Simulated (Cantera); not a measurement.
A Cantera script and its output.

```python
import numpy as np
import cantera as ct

gas = ct.Solution("gri30.yaml")
gas.TPX = 550, 500000, {'C2H6': 1, 'O2': 2.69, 'N2': 10.1}
flame = ct.FreeFlame(gas, width=0.013)
flame.set_refine_criteria(ratio=3, slope=0.08, curve=0.16)
flame.transport_model = "unity-Lewis-number"
flame.solve(loglevel=0, auto=True)
z, T = flame.grid, flame.T
thick = (T[-1] - T[0]) / np.gradient(T, z).max()
show = ['C2H6', 'O2', 'CH2', 'C2H4', 'HO2', 'H2O2']
print(f"laminar burning velocity  {flame.velocity[0] * 100:.3f} cm/s")
print(f"burnt temperature         {T[-1]:.1f} K")
print(f"thermal thickness         {thick * 1e3:.4f} mm")
print(f"grid points               {len(z)}")
z0 = z[flame.heat_release_rate.argmax()]
print(f"{'z/mm':>9s}{'T/K':>9s}{'u/(m/s)':>9s}" + "".join(f"{s:>11s}" for s in show))
rows = []
for k in (-3, -2, -1.5, -1, -0.5, -0.25, 0, 0.25, 0.5, 1, 2, 4, 8):
    zz = z0 + k * thick
    rows.append([k * thick, np.interp(zz, z, T), np.interp(zz, z, flame.velocity),
                 *(np.interp(zz, z, flame.X[gas.species_index(s)]) for s in show)])
    print(f"{rows[-1][0] * 1e3:9.3f}{rows[-1][1]:9.1f}{rows[-1][2]:9.3f}" + "".join(f"{x:11.3e}" for x in rows[-1][3:]))
```

Result:

```
laminar burning velocity  50.323 cm/s
burnt temperature         2289.8 K
thermal thickness         0.1084 mm
grid points               153
     z/mm      T/K  u/(m/s)       C2H6         O2        CH2       C2H4        HO2       H2O2
   -0.325    551.4    0.505  7.243e-02  1.949e-01  1.428e-22  1.284e-05  5.021e-07  7.311e-07
   -0.217    560.1    0.513  7.192e-02  1.939e-01  2.771e-19  9.426e-05  3.789e-06  5.315e-06
   -0.163    584.2    0.536  7.049e-02  1.911e-01  2.204e-17  3.190e-04  1.365e-05  1.757e-05
   -0.108    706.8    0.654  6.314e-02  1.765e-01  2.153e-14  1.480e-03  7.696e-05  7.465e-05
   -0.054   1192.2    1.143  3.281e-02  1.165e-01  1.915e-08  5.993e-03  3.803e-04  1.691e-04
   -0.027   1606.1    1.589  9.648e-03  6.614e-02  5.541e-06  6.801e-03  2.260e-04  2.159e-05
    0.000   1983.0    2.003  2.488e-04  2.320e-02  7.206e-05  1.396e-03  4.530e-05  1.587e-06
    0.027   2141.0    2.167  3.007e-07  6.182e-03  2.486e-05  2.773e-05  7.656e-06  4.049e-07
    0.054   2188.3    2.211  9.273e-10  2.277e-03  2.912e-06  2.965e-07  2.981e-06  2.507e-07
    0.108   2227.3    2.244  4.693e-13  8.469e-04  6.531e-08  7.304e-10  1.238e-06  1.520e-07
    0.217   2258.3    2.270  1.353e-16  3.109e-04  4.413e-10  5.748e-12  4.288e-07  7.553e-08
    0.434   2277.4    2.286  7.043e-19  9.739e-05  2.629e-12  5.479e-14  1.092e-07  2.951e-08
    0.867   2286.4    2.293  7.659e-21  3.293e-05  8.999e-14  8.210e-16  2.877e-08  1.153e-08
```

Computed with Cantera and GRI-Mech 3.0 (53 species, 325 reactions). Unity Lewis numbers drop preferential diffusion, which matters most where H2 and H carry the flame. Burning velocities carry a grid error of a few per cent, more on coarse grids.
